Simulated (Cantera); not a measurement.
An isothermal, constant-pressure homogeneous reactor starts with 0.612 % C₂H₆, 3.82 % O₂, 95.6 % N₂, at 1398 K and 7.50 atm.

Computed with Cantera and GRI-Mech 3.0 (53 species, 325 reactions). The temperature is held fixed by assumption; the heat of reaction is taken as removed at once.

x: mole fraction; the columns are a selection and need not sum to one.

```tsv
t (s)	x C₂H₆	x O₂	x NO	x HCN	x HCO	x O
9.00e-5	0.000263	0.0308	7.02e-9	6.71e-9	2.41e-6	2.79e-5
0.000232	<1e-12	0.0201	2.33e-7	1.71e-8	2.62e-9	0.000114
0.000596	<1e-12	0.0182	…	…	3.18e-10	…
0.00153	<1e-12	0.0172	3.87e-7	7.86e-10	1.58e-11	1.12e-5
0.00394	<1e-12	0.0168	4.17e-7	2.55e-10	<1e-12	…
0.0101	<1e-12	0.0168	4.39e-7	1.05e-10	<1e-12	3.74e-7
0.0261	<1e-12	0.0168	4.50e-7	4.30e-11	<1e-12	9.13e-8
0.0671	<1e-12	0.0168	4.53e-7	1.19e-11	<1e-12	4.76e-8
0.173	<1e-12	0.0168	4.53e-7	<1e-12	<1e-12	4.34e-8
0.444	<1e-12	0.0168	4.54e-7	<1e-12	<1e-12	4.34e-8
1.14	<1e-12	0.0168	4.56e-7	<1e-12	<1e-12	4.34e-8
2.94	<1e-12	0.0168	4.61e-7	<1e-12	<1e-12	4.34e-8
7.56	<1e-12	0.0168	4.73e-7	<1e-12	<1e-12	4.34e-8
19.4	<1e-12	0.0168	5.05e-7	<1e-12	<1e-12	4.34e-8
50.0	<1e-12	0.0168	5.86e-7	<1e-12	<1e-12	4.34e-8
```

Fill in the missing entries.


- 0.000596, x NO: 3.29e-7
- 0.000596, x HCN: 3.49e-9
- 0.000596, x O: 4.24e-5
- 0.00394, x O: 2.10e-6
